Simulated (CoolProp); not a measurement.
The fluid at 336.74 K and 0.107 MPa is compressed adiabatically to 0.582 MPa with isentropic efficiency 0.8. The same conditions are run with several fluids, on thermodynamics alone (safety and materials aside).

Computed with CoolProp (reference Helmholtz-energy equation of state of each fluid (diethyl ether: Thol 2014; dry air: Lemmon 2000; CF4 (R14): Platzer 1990; isobutene: Lemmon 2005; R1123: Akasaka 2020)). The equations of Platzer and Polt are older, rougher fits. Blends and air are pseudo-pure fits.

```
fluid          work (kJ/kg)  final temperature (K)  final density (kg/m³)
-------------  ------------  ---------------------  ---------------------
diethyl ether          78.9                  387.3                    [?]
dry air                 [?]                    [?]                   3.41
CF4 (R14)              74.6                  430.5                    [?]
isobutene               [?]                    [?]                   10.4
R1123                  78.3                    [?]                    [?]
```

**Question.** Complete the blanks.

**Answer.** 
- diethyl ether, final density (kg/m³): 15.2
- dry air, work (kJ/kg): 263
- dry air, final temperature (K): 593.1
- CF4 (R14), final density (kg/m³): 14.4
- isobutene, work (kJ/kg): 109
- isobutene, final temperature (K): 400.1
- R1123, final temperature (K): 420.2
- R1123, final density (kg/m³): 13.9
